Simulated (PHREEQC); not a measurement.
A made-up water analysis in mmol/kgw, 19 °C, pH 1.97, pe 12.7:

```json
[
 {"constituent": "Na", "mmol/kgw": "21.6"},
 {"constituent": "K", "mmol/kgw": "0.66"},
 {"constituent": "Ca", "mmol/kgw": "6.72"},
 {"constituent": "Mg", "mmol/kgw": "2.48"},
 {"constituent": "Cl", "mmol/kgw": "14.7"},
 {"constituent": "S(6)", "mmol/kgw": "23.3"},
 {"constituent": "Br", "mmol/kgw": "0.129"},
 {"constituent": "Zn", "mmol/kgw": "0.0167"},
 {"constituent": "Mn(2)", "mmol/kgw": "0.00431"},
 {"constituent": "Cu(2)", "mmol/kgw": "0.0574"},
 {"constituent": "Ba", "mmol/kgw": "0.00581"}
]
```

Cl is adjusted to close the charge balance.
Valence states are taken as typed.

All values are PHREEQC results (ion-association model, phreeqc.dat), not measurements.

No solid was allowed to form.

Question: What ionic strength, specific conductance does the model give?

Answer: ionic strength 0.0668 mol/kgw; specific conductance 6960 µS/cm.

Question: In which forms is Zn present?

Answer: Zn+2 62 %, ZnSO4 33 %, Zn(SO4)2-2 3.9 %, ZnCl+ 0.7 % of the Zn.

Examples of supersaturated solids here: Barite. Others may be too. Species that the database lacks are ignored.
